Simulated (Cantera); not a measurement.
What does this Cantera script print?

```python
import numpy as np
import cantera as ct

gas_names = """
    C CN CO CO2 C2 CCN CNC C2N2 C2O C3 C3O2 C4 C4N2 C5 N NCO NO NO2 NO3 N2 N2O O O2 O3 Si SiC SiC2 SiN
    SiO SiO2 Si2 Si2C Si2N Si3
""".split()
cond_names = """
    C(gr) Si(cr) Si(L) SiC(b) SiO2(Lqz) SiO2(hqz) SiO2(L) Si2N2O(s) Si3N4(a)
""".split()


# ... load() reads the species with a 1 bar reference pressure and builds the phases ...
atoms = {
    'SiC': {'Si': 1, 'C': 1},
    'CO2': {'C': 1, 'O': 2},
    'N2': {'N': 2},
}
top_T = {'C(gr)': 4500, 'SiC(b)': 3050, 'Si2N2O(s)': 2100, 'Si3N4(a)': 2400}  # K; cautious upper limits of use, not melting points


# ... equilibrate(T, P, feed) seeds the gas with the atoms and calls Mixture.equilibrate('TP', solver="vcs", rtol=1e-11, max_steps=5000) ...
results = []
feed = {'SiC': 1, 'CO2': 2.9, 'N2': 9.9}  # mol
T = 1975  # K
P = 100000  # Pa
mix = equilibrate(T, P, feed)
results.append((T, P, feed, dict(zip(mix.species_names, mix.species_moles))))
x = sorted(zip(gas.X, gas.species_names), reverse=True)
print(f"T = {T:g} K  P = {P:g} Pa  gas = {mix.phase_moles(0):.4g} mol")
print("   x: " + "  ".join(f"{s} {v:.3e}" for v, s in x if v > 0.001))
print("   condensed (mol): " + ("  ".join(f"{mix.phase(i).name} {mix.phase_moles(i):.4g}"
      for i in range(1, mix.n_phases) if mix.phase_moles(i) > 1e-12) or "none"))
```

It prints:

```
T = 1975 K  P = 100000 Pa  gas = 13.91 mol
   x: N2 7.119e-01  CO 2.801e-01  SiO 7.590e-03
   condensed (mol): SiO2(L) 0.8945
```

Method: chemical equilibrium by Gibbs-energy minimisation in Cantera with the NASA 1993 tables (ideal gas, pure condensed phases). The tables hold silica as quartz up to 1696 K and as liquid above; real silica turns to tridymite and cristobalite and melts near 1996 K.
